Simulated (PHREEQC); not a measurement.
PHREEQC input (ion-association model, phreeqc.dat):

```
SOLUTION 1
  temp 75
  units mmol/kgw
  pH 7 charge
  F 6.4
  N(-3) 3.2
  C(4) 1 CO2(g) -2
END
```

Output (species under 1e-08 mol/kgw left out):

```
Initial solution 1.

-----------------------------Solution composition------------------------------

	Elements           Molality       Moles

	C(4)              1.340e-04   1.340e-04  Equilibrium with CO2(g)
	F                 6.400e-03   6.400e-03
	N(-3)             3.200e-03   3.200e-03

----------------------------Description of solution----------------------------

                                       pH  =   3.638      Charge balance
                                       pe  =   4.000
    Specific Conductance (µS/cm,  75°C)  = 1146
                        Density (g/cm³)  =   0.97493
                               Volume (L)  =   1.02591
                        Activity of water  =   1.000
                 Ionic strength (mol/kgw)  =   3.445e-03
                       Mass of water (kg)  =   1.000e+00
                 Total alkalinity (eq/kg)  =  -3.200e-03
                       Total CO2 (mol/kg)  =   1.340e-04
                       Temperature (°C)  =  75.00
                  Electrical balance (eq)  =   2.973e-14
 Percent error, 100*(Cat-|An|)/(Cat+|An|)  =   0.00
                               Iterations  =   8
                                  Total H  = 1.110284e+02
                                  Total O  = 5.550649e+01

----------------------------Distribution of species----------------------------

                                               Log       Log       Log    mole V
   Species          Molality    Activity  Molality  Activity     Gamma  cm³/mol

   H+              2.456e-04   2.302e-04    -3.610    -3.638    -0.028      0.00
   H2O             5.551e+01   9.998e-01     1.744    -0.000     0.000     18.48
C(4)          1.340e-04
   CO2             1.337e-04   1.338e-04    -3.874    -3.874     0.000     37.08
   HCO3-           2.966e-07   2.769e-07    -6.528    -6.558    -0.030     25.67
F             6.400e-03
   F-              3.402e-03   3.168e-03    -2.468    -2.499    -0.031     -2.38
   HF              2.912e-03   2.914e-03    -2.536    -2.535     0.000     13.82
   HF2-            4.299e-05   4.005e-05    -4.367    -4.397    -0.031     22.42
N(-3)         3.200e-03
   NH4+            3.200e-03   2.975e-03    -2.495    -2.526    -0.032     18.04
   NH3             1.484e-07   1.486e-07    -6.828    -6.828     0.000     24.50

------------------------------Saturation indices-------------------------------

  Phase               SI** log IAP   log K(348 K,   1 atm)

  CO2(g)           -2.00     -3.87   -1.87  CO2	 Pressure   0.0 atm, phi 1.000
  H2(g)           -15.48    -18.61   -3.13  H2
  H2O(g)           -0.42     -0.00    0.42  H2O
  NH3(g)           -7.76     -6.83    0.93  NH3
  O2(g)           -38.24    -41.34   -3.10  O2

**For a gas, SI = log10(fugacity). Fugacity = pressure * phi / 1 atm.
  For ideal gases, phi = 1.
```

No solid was allowed to form. Constants without temperature data keep their 25 °C values here. Rows of some solids may be left out of the saturation table. The pe isn't typed and stays at its default of 4, so the indices of metals, sulfur and redox gases mean little. Solids whose constants lack an enthalpy keep their 25 °C log K in the table.
